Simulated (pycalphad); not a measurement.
CALPHAD calculation (pycalphad, COST 507 light-alloy database (1999)), 1 atm. The database dates from 1999; later assessments differ in places, in temperatures and in the compounds included.

Problem. Which phases does Al-69 at.% Cr hold at 765 °C, with what compositions and amounts?

Solution. ALCR2 with 66.7 at.% Cr and bcc with 72.8 at.% Cr. The lever rule gives (69 − 66.7)/(72.8 − 66.7) = 0.38 of bcc and 0.62 of ALCR2.

Problem. Which phases does Al-69 at.% Cr hold at 1715 °C, with what compositions and amounts?

Solution. liquid with 65.4 at.% Cr and bcc with 76.3 at.% Cr. The lever rule gives (69 − 65.4)/(76.3 − 65.4) = 0.33 of bcc and 0.67 of liquid.

Problem. Which phases does Al-36 at.% Cr hold at 924 °C, with what compositions and amounts?

Solution. AL9CR4_L with 30.8 at.% Cr and AL8CR5_L with 38.5 at.% Cr. The lever rule gives (36 − 30.8)/(38.5 − 30.8) = 0.68 of AL8CR5_L and 0.32 of AL9CR4_L.

Problem. Which phases does Al-66 at.% Cr hold at 1684 °C, with what compositions and amounts?

Solution. liquid with 62.5 at.% Cr and bcc with 74.3 at.% Cr. The lever rule gives (66 − 62.5)/(74.3 − 62.5) = 0.30 of bcc and 0.70 of liquid.

Database names, with the compositions (at.%) that they take in these runs: AL8CR5_L: Al 62 Cr 38; AL9CR4_L: Al 69 Cr 31; ALCR2: Cr 67 Al 33.
